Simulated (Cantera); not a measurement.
Source: NASA polynomial tables (part measured, part estimated), evaluated in Cantera. Values are per mole of reaction as written; species without (g) are pure solids or liquids, kept so even where they would boil at 1 bar. FeO, NbO: taken at fixed stoichiometry.

**Question.** Between 1150 and 1950 K, where is each reaction favourable under standard conditions?
- 2 Ti + O₂(g) ⇌ 2 TiO(g)
- 0.8 V + O₂(g) ⇌ 0.4 V₂O₅
- 2 Nb + O₂(g) ⇌ 2 NbO

**Answer.** 
- 2 Ti + O₂(g) ⇌ 2 TiO(g): ΔG° is -110 kJ at 1150 K and -239 kJ at 1950 K; it stays negative (K > 1). ΔH° is 32 kJ and ΔS° 139 J/K at 1950 K.
- 0.8 V + O₂(g) ⇌ 0.4 V₂O₅: ΔG° is -431 kJ at 1150 K and -328 kJ at 1950 K; it stays negative (K > 1). ΔH° is -574 kJ and ΔS° -126 J/K at 1950 K.
- 2 Nb + O₂(g) ⇌ 2 NbO: ΔG° is -631 kJ at 1150 K and -495 kJ at 1950 K; it stays negative (K > 1). ΔH° is -818 kJ and ΔS° -166 J/K at 1950 K.
